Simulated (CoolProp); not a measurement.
Vapour-liquid equilibrium of R125 (1) + CF3OCH3 (HFE-143m) (2) at 1.3 MPa; x and y are mole fractions of (1).

Computed with CoolProp (multi-fluid Helmholtz-energy mixture model, Lemmon 2005 and Akasaka 2012; pair parameters Bell 2016).

Problem. Give the bubble temperature and the first vapour's composition at x = 0.2, 0.425, 0.5. Is there an azeotrope?

Solution. x = 0.2: 321.3 K, y = 0.301; x = 0.425: 313.1 K, y = 0.570; x = 0.5: 310.5 K, y = 0.645. No azeotrope shows between x = 0.05 and 0.95.

The pair parameters rest on a limited set of measurements; away from them the model extrapolates.
